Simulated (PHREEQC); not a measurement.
Consider water at 25 °C with 0.56 mol Na2SO4, 0.25 mol SrCl2 and 0.38 mol KBr per kg of water. Closed to the air; pH follows from the charge balance.

Model: Pitzer model, pitzer.dat, run in PHREEQC.

```
quantity                         before  after
-------------------------------  ------  -----
pH                                 7.20  11.96
SI of Mirabilite (Na2SO4:10H2O)   -1.05  -1.03
SI of Arcanite (K2SO4)            -1.28  -1.28
```

Which change was made?
A. KBr replaced by KCl at the same molality
B. diluted 10-fold with water
C. 0.022 mol/kgw NaOH added
D. SrCl2 left out
E. KBr from 0.38 to 0.076 mol/kgw

C, 0.022 mol/kgw NaOH added

This is a speciation only: nothing precipitates in the calculation. Some of these states are supersaturated (in Celestite, for instance).
